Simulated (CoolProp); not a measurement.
The fluid at 347.97 K and 0.193 MPa is throttled through a valve to 0.0712 MPa with no heat exchange. The same conditions are run with several fluids, on thermodynamics alone (safety and materials aside).

The numbers come from the reference Helmholtz-energy equation of state of each fluid (ethylene: Smukala 2000; R1234ze(Z): Akasaka 2019; propane: Lemmon 2009; R11: Jacobsen 1992; cyclopropane: Polt 1992) in CoolProp. The equations of Platzer and Polt are older, rougher fits.

**Question.** Rank ethylene, R1234ze(Z), propane, R11, cyclopropane by temperature change (K), highest first.

**Answer.** ethylene (-0.8), propane (-1.3), cyclopropane (-1.7), R1234ze(Z) (-2.8), R11 (-2.9)

```csv
fluid,final density (kg/m³)
ethylene,0.694
R1234ze(Z),2.88
propane,1.10
R11,3.46
cyclopropane,1.05
```
